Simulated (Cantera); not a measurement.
Standard-state values (1 bar) from the NASA 1993 polynomials, evaluated with Cantera. Values are per mole of reaction as written; species without (g) are pure solids or liquids, kept so even where they would boil at 1 bar.

### Question
Between 500 and 1250 K, where is each reaction favourable under standard conditions?
- PbCl₂ + O(g) → PbO(g) + 2 Cl(g)

### Answer
- PbCl₂ + O(g) → PbO(g) + 2 Cl(g): ΔG° is 288 kJ at 500 K and 118 kJ at 1250 K; it stays positive (K < 1). ΔH° is 365 kJ and ΔS° 197 J/K at 1250 K.
